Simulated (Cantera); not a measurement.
## Silicon carbide growth: SiCl₄ + C₂H₄ + H₂ + HCl

Input: 1 mol SiCl₄, a varied amount of C₂H₄, 1.7 mol H₂, 1.8 mol HCl, equilibrated at 420 Pa.

Cantera equilibrium calculation (NASA polynomials, part measured and part estimated; ideal gas, pure solids and liquids). Candidate condensed phases: C, C₆H₆, C₇H₈, C₈H₁₈, Si, SiC; 109 gas species. The tables' values for SiCl₃ are old estimates. Rates play no part.

Map the stable condensed phases over T = 950, 1000, 1050, 1100, 1150, 1200, 1250, 1300, 1350 K and n(C₂H₄) in mol = 0.028, 0.047, 0.078, 0.13, 0.21, 0.35, 0.58, 0.97.


```
T in K \ n(C₂H₄) in mol
         0.028 0.047 0.078  0.13  0.21  0.35  0.58  0.97
   1350      A     A     A     A     B     B     B     B
   1300      A     A     A     A     B     B     B     B
   1250      A     A     A     A     B     B     B     B
   1200      A     A     A     B     B     B     B     B
   1150      A     A     B     B     B     B     B     B
   1100      B     B     B     B     B     B     B     B
   1050      C     C     C     C     C     B     B     B
   1000      C     C     C     C     C     C     C     C
    950      C     C     C     C     C     C     C     C
```
A: SiC; B: C + SiC; C: C.
